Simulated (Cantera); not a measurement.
Standard-state values (1 bar) from the NASA 1993 polynomials, evaluated with Cantera. Values are per mole of reaction as written; species without (g) are pure solids or liquids, kept so even where they would boil at 1 bar.

H2O2(g) + 4 Li(g) → H2(g) + 2 Li2O

```
T (K)  ΔH° (kJ)  ΔS° (J/K)  ΔG° (kJ)  log10 K
-----  --------  ---------  --------  -------
1025        [?]        [?]       [?]      [?]
1100        [?]        [?]       [?]      [?]
1175        [?]        [?]       [?]      [?]
1250    -1653.5     -525.0    -997.2    41.67
1325    -1648.4     -521.1    -958.0    37.76
1400    -1643.2     -517.2    -919.0    34.29
1475    -1637.8     -513.5    -880.4    31.18
1550        [?]        [?]       [?]      [?]
```

Q: Some entries are withheld; supply them.

A: 
- 1025, ΔH° (kJ): -1667.6
- 1025, ΔS° (J/K): -537.4
- 1025, ΔG° (kJ): -1116.7
- 1025, log10 K: 56.91
- 1100, ΔH° (kJ): -1663.1
- 1100, ΔS° (J/K): -533.2
- 1100, ΔG° (kJ): -1076.6
- 1100, log10 K: 51.12
- 1175, ΔH° (kJ): -1658.4
- 1175, ΔS° (J/K): -529.1
- 1175, ΔG° (kJ): -1036.7
- 1175, log10 K: 46.09
- 1550, ΔH° (kJ): -1632.3
- 1550, ΔS° (J/K): -509.9
- 1550, ΔG° (kJ): -842.0
- 1550, log10 K: 28.37
